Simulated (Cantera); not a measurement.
What does this Cantera script print?

```python
import numpy as np
import cantera as ct

gas_names = """
    NO2 N2
""".split()
cond_names = """
    NbO(s) NbO(L) NbO2(I) NbO2(II) NbO2(III) NbO2(L)
""".split()


# ... load() reads the species with a 1 bar reference pressure and builds the phases ...
species = {s.name: s for s in load("nasa_gas.yaml", gas_names) + load("nasa_condensed.yaml", cond_names)}
# Each term lists the table entries of one substance; the one whose range holds T is used.
reactions = {
    '2 NO2(g) + 4 NbO = 4 NbO2 + N2(g)':
        [(-2, ['NO2']), (-4, ['NbO(s)', 'NbO(L)']), (4, ['NbO2(I)', 'NbO2(II)', 'NbO2(III)', 'NbO2(L)']), (1, ['N2'])],
}


def pick(names, T):
    return next(species[n] for n in names if species[n].thermo.min_temp <= T <= species[n].thermo.max_temp)


results = []
for label, terms in reactions.items():
    print(label)
    print("     T/K   dH/kJ  dS/(J/K)   dG/kJ   log10 K")
    for T in [300, 623, 823, 1023, 1223, 1423, 1623, 1823, 2023]:
        used = [(nu, pick(names, T)) for nu, names in terms]
        dH = sum(nu * s.thermo.h(T) for nu, s in used) / 1e6
        dS = sum(nu * s.thermo.s(T) for nu, s in used) / 1e3
        dG = dH - T * dS / 1e3
        logK = -dG * 1e6 / (ct.gas_constant * T * np.log(10))
        results.append((label, T, dH, dS, dG, logK, [s.name for _, s in used]))
        print(f"{T:8g} {dH:8.1f} {dS:8.1f} {dG:8.1f} {logK:8.2f}")
```

It prints:

```
2 NO2(g) + 4 NbO = 4 NbO2 + N2(g)
     T/K   dH/kJ  dS/(J/K)   dG/kJ   log10 K
     300  -1569.5   -254.8  -1493.1   259.97
     623  -1560.0   -233.6  -1414.5   118.59
     823  -1551.5   -221.9  -1368.9    86.88
    1023  -1538.6   -208.0  -1325.9    67.70
    1223  -1509.4   -181.5  -1287.4    54.98
    1423  -1501.8   -175.7  -1251.7    45.95
    1623  -1496.0   -171.9  -1217.0    39.17
    1823  -1491.9   -169.5  -1182.9    33.89
    2023  -1489.4   -168.2  -1149.1    29.67
```

Source: NASA polynomial tables (part measured, part estimated), evaluated in Cantera. NbO: taken at fixed stoichiometry. Condensed species are held in their standard states even where they would react or evaporate.
